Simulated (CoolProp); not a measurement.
A single-stage vapour-compression cycle with the fluid: evaporating at 224.15 K (dew point), condensing at 281.15 K (bubble point), superheat 0 K, subcooling 0 K, compressor efficiency 0.9, no pressure losses. The same conditions are run with several fluids, on thermodynamics alone (safety and materials aside).

Values from CoolProp's reference Helmholtz-energy equation of state of each fluid (hydrogen chloride: Thol 2018; CH2F2 (R32): Tillner-Roth 1997; R22: Kamei 1995; CHF3 (R23): Penoncello 2003; R13: Platzer 1990; R1123: Akasaka 2020). The equations of Platzer and Polt are older, rougher fits.

Task: Rank hydrogen chloride, CH2F2 (R32), R22, CHF3 (R23), R13, R1123 by cooling COP, highest first.

Result: R22 (2.81), CH2F2 (R32) (2.72), R1123 (2.57), hydrogen chloride (2.51), CHF3 (R23) (2.23), R13 (2.14)

```csv
fluid,pressure ratio,discharge temperature (K),refrigerating effect (kJ/kg),volumetric capacity (kJ/m³)
hydrogen chloride,5.79,380.7,293,3460
CH2F2 (R32),9.01,359.6,284,961
R22,9.44,331.9,174,565
CHF3 (R23),6.18,324.1,121,2570
R13,5.53,302.3,68.6,1890
R1123,7.44,307.3,137,1170
```
